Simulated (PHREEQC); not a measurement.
Part of a PHREEQC output (ion-association model, phreeqc.dat) (species under 1e-09 mol/kgw left out):

```
Initial solution 1.

-----------------------------Solution composition------------------------------

	Elements           Molality       Moles

	F                 1.208e-01   1.208e-01
	K                 1.700e-04   1.700e-04
	N(-3)             2.000e-04   2.000e-04
	Si                1.000e-04   1.000e-04

----------------------------Description of solution----------------------------

                                       pH  =   2.196      Charge balance
                                       pe  =   4.000
    Specific Conductance (µS/cm,  75°C)  = 6005
                        Density (g/cm³)  =   0.97570
                               Volume (L)  =   1.02739
                        Activity of water  =   0.998
                 Ionic strength (mol/kgw)  =   7.437e-03
                       Mass of water (kg)  =   1.000e+00
                 Total alkalinity (eq/kg)  =  -1.204e-01
                       Temperature (°C)  =  75.00
                  Electrical balance (eq)  =  -3.117e-18
 Percent error, 100*(Cat-|An|)/(Cat+|An|)  =  -0.00
                               Iterations  =  14
                                  Total H  = 1.111332e+02
                                  Total O  = 5.550622e+01

----------------------------Distribution of species----------------------------

                                               Log       Log       Log    mole V
   Species          Molality    Activity  Molality  Activity     Gamma  cm³/mol

   H+              6.967e-03   6.374e-03    -2.157    -2.196    -0.039      0.00
   H2O             5.551e+01   9.979e-01     1.744    -0.001     0.000     18.48
F             1.208e-01
   HF              1.107e-01   1.109e-01    -0.956    -0.955     0.001     13.82
   F-              4.820e-03   4.354e-03    -2.317    -2.361    -0.044     -2.34
   HF2-            2.316e-03   2.095e-03    -2.635    -2.679    -0.044     22.47
   SiF6-2          1.000e-04   6.761e-05    -4.000    -4.170    -0.170     42.56
K             1.700e-04
   K+              1.700e-04   1.536e-04    -3.770    -3.814    -0.044      9.96
N(-3)         2.000e-04
   NH4+            2.000e-04   1.802e-04    -3.699    -3.744    -0.045     18.07
Si            1.000e-04
   SiF6-2          1.000e-04   6.761e-05    -4.000    -4.170    -0.170     42.56

------------------------------Saturation indices-------------------------------

  Phase               SI** log IAP   log K(348 K,   1 atm)

  Chalcedony       -6.64     -9.69   -3.05  SiO2
  H2(g)           -12.59    -15.73   -3.13  H2
  H2O(g)           -0.42     -0.00    0.42  H2O
  NH3(g)          -10.42     -9.49    0.93  NH3
  O2(g)           -44.01    -47.11   -3.10  O2
  Quartz           -6.34     -9.69   -3.35  SiO2
  SiO2(a)          -7.33     -9.69   -2.36  SiO2

**For a gas, SI = log10(fugacity). Fugacity = pressure * phi / 1 atm.
  For ideal gases, phi = 1.
```

Problem. What share of the F does its main species hold, and what mean charge does dissolved F carry?

Solution. HF holds 92 % of the F; over all its species the charge per F is -0.06.

This is a speciation only: nothing precipitates in the calculation. Away from 25 °C the constants follow the database's enthalpies or fits; those with neither stay at their 25 °C values. SiF6-2 is the database's only silicon fluoride. Rows of some solids may be left out of the saturation table. The pe isn't typed and stays at its default of 4, so the indices of metals, sulfur and redox gases mean little. The printed conductance leaves out ions that have no diffusion coefficient in the database. Solids whose constants lack an enthalpy keep their 25 °C log K in the table.
